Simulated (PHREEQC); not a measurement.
Synthetic water in mmol/kgw, 25 °C, pH 2.43, pe 9.6:

```
constituent                mmol/kgw
-------------------------  --------
Na                             4.92
K                              1.47
Ca                             1.49
Mg                             3.26
Cl                             6.27
S(6)                           8.62
Br                           0.0112
Zn                           0.0121
Ba                            0.017
Cd                            0.069
O(0) (counted as O atoms)   0.00923
Pb                           0.0124
```

Valence states are taken as typed.

Computed with PHREEQC (ion-association model, phreeqc.dat).

```json
[
 {"quantity": "ionic strength (mol/kgw)", "before": "0.0278", "after": "0.0735"},
 {"quantity": "SO4-2 (mol/kgw)", "before": "0.00584", "after": "0.0165"},
 {"quantity": "Mg+2 (mol/kgw)", "before": "0.00232", "after": "0.00579"},
 {"quantity": "MgSO4 (mol/kgw)", "before": "0.000943", "after": "0.00399"},
 {"quantity": "SI of Anglesite (PbSO4)", "before": "-0.21", "after": "+0.33"},
 {"quantity": "SI of Gypsum (CaSO4:2H2O)", "before": "-1.13", "after": "-0.49"}
]
```

### Question
Name the change that produced these shifts.
A. Pb from 0.0124 to 0.0372 mmol/kgw
B. all concentrations times 3 at the same typed pH
C. Zn from 0.0121 to 0.0363 mmol/kgw

### Answer
B, all concentrations times 3 at the same typed pH

This is a speciation only: nothing precipitates in the calculation. Some of these states are supersaturated (in Barite, Anglesite, for instance).
